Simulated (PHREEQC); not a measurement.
Consider water at 42 °C with 0.012 mol/kgw NaHCO3, 0.028 mol/kgw Na2HPO4 and 4.9e-05 mol/kgw NaCl. Closed to the air; pH follows from the charge balance.

Computed with PHREEQC (ion-association model, wateq4f.dat).

```csv
quantity,before,after
pH,8.42,7.88
ionic strength (mol/kgw),0.0926,0.191
NaHPO4- (mol/kgw),0.00125,0.00225
H2PO4- (mol/kgw),0.000701,0.00183
PO4-3 (mol/kgw),1.43e-5,5.23e-6
SI of Halite (NaCl),-7.33,-6.99
```

Task: Which change was made?
A) diluted 2-fold with water
B) 0.0054 mol/kgw KOH added
C) NaCl from 4.9e-05 to 0.00049 mol/kgw
D) NaHCO3 from 0.012 to 0.12 mol/kgw
E) 0.02 mol/kgw CsOH added

Result: D, NaHCO3 from 0.012 to 0.12 mol/kgw

This is a speciation only: nothing precipitates in the calculation. H3PO4, which wateq4f.dat lacks, is added to it with the constant of phreeqc.dat. Away from 25 °C the constants follow the database's enthalpies or fits; those with neither stay at their 25 °C values.
